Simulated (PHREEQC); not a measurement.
PHREEQC input (ion-association model, phreeqc.dat):

```
SOLUTION 1
  temp 57
  units mmol/kgw
  pH 7 charge
  Cl 92
  Mn(2) 46
END
```

Output (species under 1e-08 mol/kgw left out):

```
Initial solution 1.

-----------------------------Solution composition------------------------------

	Elements           Molality       Moles

	Cl                9.200e-02   9.200e-02
	Mn(2)             4.600e-02   4.600e-02

----------------------------Description of solution----------------------------

                                       pH  =   5.685      Charge balance
                                       pe  =   4.000
    Specific Conductance (µS/cm,  57°C)  = 14820
                        Density (g/cm³)  =   0.98955
                               Volume (L)  =   1.01641
                        Activity of water  =   0.998
                 Ionic strength (mol/kgw)  =   1.277e-01
                       Mass of water (kg)  =   1.000e+00
                 Total alkalinity (eq/kg)  =   1.815e-13
                       Temperature (°C)  =  57.00
                  Electrical balance (eq)  =   4.612e-11
 Percent error, 100*(Cat-|An|)/(Cat+|An|)  =   0.00
                               Iterations  =   5
                                  Total H  = 1.110124e+02
                                  Total O  = 5.550622e+01

----------------------------Distribution of species----------------------------

                                               Log       Log       Log    mole V
   Species          Molality    Activity  Molality  Activity     Gamma  cm³/mol

   H+              2.559e-06   2.064e-06    -5.592    -5.685    -0.093      0.00
   OH-             5.425e-08   3.959e-08    -7.266    -7.402    -0.137     -3.34
   H2O             5.551e+01   9.977e-01     1.744    -0.001     0.000     18.30
Cl            9.200e-02
   Cl-             8.681e-02   6.390e-02    -1.061    -1.195    -0.133     18.52
   MnCl+           4.977e-03   3.763e-03    -2.303    -2.424    -0.121      1.21
   MnCl2           1.019e-04   1.050e-04    -3.992    -3.979     0.013     58.98
   MnCl3-          2.443e-06   1.847e-06    -5.612    -5.733    -0.121     42.59
Mn(2)         4.600e-02
   Mn+2            4.092e-02   1.446e-02    -1.388    -1.840    -0.452    -18.02
   MnCl+           4.977e-03   3.763e-03    -2.303    -2.424    -0.121      1.21
   MnCl2           1.019e-04   1.050e-04    -3.992    -3.979     0.013     58.98
   MnOH+           2.505e-06   1.894e-06    -5.601    -5.723    -0.121     (0)
   MnCl3-          2.443e-06   1.847e-06    -5.612    -5.733    -0.121     42.59

------------------------------Saturation indices-------------------------------

  Phase               SI** log IAP   log K(330 K,   1 atm)

  H2(g)           -19.51    -22.65   -3.14  H2
  H2O(g)           -0.77     -0.00    0.77  H2O
  Hausmannite      -5.92     47.96   53.88  Mn3O4
  Manganite        -6.13     19.21   25.34  MnOOH
  O2(g)           -34.71    -37.76   -3.06  O2
  Pyrochroite      -5.67      9.53   15.20  Mn(OH)2
  Pyrolusite       -7.86     28.90   36.75  MnO2:H2O

**For a gas, SI = log10(fugacity). Fugacity = pressure * phi / 1 atm.
  For ideal gases, phi = 1.
```

No solid was allowed to form. Species that the database lacks are ignored. At this temperature some constants are extrapolated from 25 °C, and those without enthalpy data are left unchanged. Rows of some solids may be left out of the saturation table. The pe isn't typed and stays at its default of 4, so the indices of metals, sulfur and redox gases mean little. The printed conductance leaves out ions that have no diffusion coefficient in the database. Solids whose constants lack an enthalpy keep their 25 °C log K in the table.
